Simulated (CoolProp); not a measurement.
A single-stage vapour-compression cycle with the fluid: evaporating at 212.15 K (dew point), condensing at 236.15 K (bubble point), superheat 10 K, subcooling 5 K, compressor efficiency 0.6, no pressure losses. The same conditions are run with several fluids, on thermodynamics alone (safety and materials aside).

The numbers come from the reference Helmholtz-energy equation of state of each fluid (R22: Kamei 1995; chlorine: Thol 2021; R125: Lemmon 2005; R1234yf: Lemmon 2022; carbonyl sulfide: Lemmon 2006; R1234ze(E): Thol 2016) in CoolProp.

```json
[
 {"fluid": "R22", "cooling COP": "(withheld)", "pressure ratio": "3.41", "discharge temperature (K)": "301.7", "refrigerating effect (kJ/kg)": "231", "volumetric capacity (kJ/m³)": "389"},
 {"fluid": "chlorine", "cooling COP": "4.65", "pressure ratio": "3.42", "discharge temperature (K)": "(withheld)", "refrigerating effect (kJ/kg)": "288", "volumetric capacity (kJ/m³)": "289"},
 {"fluid": "R125", "cooling COP": "4.96", "pressure ratio": "3.30", "discharge temperature (K)": "269.0", "refrigerating effect (kJ/kg)": "157", "volumetric capacity (kJ/m³)": "534"},
 {"fluid": "R1234yf", "cooling COP": "5.00", "pressure ratio": "(withheld)", "discharge temperature (K)": "269.5", "refrigerating effect (kJ/kg)": "182", "volumetric capacity (kJ/m³)": "225"},
 {"fluid": "carbonyl sulfide", "cooling COP": "(withheld)", "pressure ratio": "3.01", "discharge temperature (K)": "(withheld)", "refrigerating effect (kJ/kg)": "300", "volumetric capacity (kJ/m³)": "591"},
 {"fluid": "R1234ze(E)", "cooling COP": "4.99", "pressure ratio": "(withheld)", "discharge temperature (K)": "(withheld)", "refrigerating effect (kJ/kg)": "202", "volumetric capacity (kJ/m³)": "131"}
]
```

**Question.** Some entries are withheld; supply them.

**Answer.** 
- R22, cooling COP: 4.85
- chlorine, discharge temperature (K): 353.0
- R1234yf, pressure ratio: 3.63
- carbonyl sulfide, cooling COP: 4.78
- carbonyl sulfide, discharge temperature (K): 317.4
- R1234ze(E), pressure ratio: 4.12
- R1234ze(E), discharge temperature (K): 274.0
